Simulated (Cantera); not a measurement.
Input (Python, Cantera):

```python
import numpy as np
import cantera as ct

gas = ct.Solution("gri30.yaml")
gas.TPX = 1725, 26000, {'C2H4': 1, 'O2': 3.95, 'N2': 14.8}
reactor = ct.IdealGasConstPressureReactor(gas, energy="on", clone=False)
net = ct.ReactorNet([reactor])
net.rtol, net.atol = 1e-08, 1e-16
show = ['C2H4', 'O2', 'HCO', 'CH4', 'CO']
times = np.geomspace(1e-06, 0.7, 10)

steps = ct.SolutionArray(gas, extra=["t"])
rows = []
print(f"{'t/s':>10s}{'T/K':>9s}{'P/Pa':>11s}" + "".join(f"{s:>11s}" for s in show))
for t in times:
    while net.time < t:
        t_next = net.step()
        steps.append(gas.state, t=t_next)
    rows.append([np.interp(t, steps.t, y) for y in (steps.T, steps.P, *steps(*show).X.T)])
    print(f"{t:10.3e}{rows[-1][0]:9.1f}{rows[-1][1]:11.4g}" + "".join(f"{x:11.3e}" for x in rows[-1][2:]))
rate = np.gradient(steps.T, steps.t)
print("integrator steps:", len(steps.t))
if steps.T.max() > steps.T[0] + 200:
    print(f"time of steepest temperature rise: {steps.t[rate.argmax()]:.4e} s")
gas.TPX = 1725, 26000, {'C2H4': 1, 'O2': 3.95, 'N2': 14.8}
gas.equilibrate("HP")
print(f"equilibrium (HP): T = {gas.T:.1f} K  " + "  ".join(f"{s} {gas[s].X[0]:.3e}" for s in show))
```

Result:

```
       t/s      T/K       P/Pa       C2H4         O2        HCO        CH4         CO
 1.000e-06   1725.0    2.6e+04  5.063e-02  2.000e-01  1.474e-09  2.706e-12  3.391e-09
 4.461e-06   1724.9    2.6e+04  5.060e-02  2.000e-01  1.163e-08  5.057e-10  1.225e-07
 1.990e-05   1724.4    2.6e+04  5.047e-02  1.999e-01  5.139e-07  1.644e-07  1.298e-05
 8.879e-05   2437.1    2.6e+04  5.720e-16  6.919e-02  2.101e-08  3.615e-11  6.521e-02
 3.961e-04   2500.8    2.6e+04  2.100e-26  6.116e-02  1.685e-08  7.924e-18  4.953e-02
 1.767e-03   2637.9    2.6e+04  4.043e-26  5.920e-02  1.329e-08  1.833e-17  4.573e-02
 7.884e-03   2695.6    2.6e+04  6.469e-26  5.482e-02  1.263e-08  3.178e-17  4.337e-02
 3.517e-02   2694.1    2.6e+04  6.630e-26  5.347e-02  1.256e-08  3.263e-17  4.332e-02
 1.569e-01   2694.1    2.6e+04  6.630e-26  5.346e-02  1.256e-08  3.263e-17  4.332e-02
 7.000e-01   2694.1    2.6e+04  6.630e-26  5.346e-02  1.256e-08  3.263e-17  4.332e-02
integrator steps: 1414
time of steepest temperature rise: 6.3279e-05 s
equilibrium (HP): T = 2694.1 K  C2H4 7.809e-26  O2 5.346e-02  HCO 1.256e-08  CH4 4.696e-17  CO 4.332e-02
```

Model: GRI-Mech 3.0 (53 species, 325 reactions), integrated in Cantera. GRI-Mech 3.0 was tuned for natural gas; its chemistry of ethylene as a main component is partial and can be far from experiment.
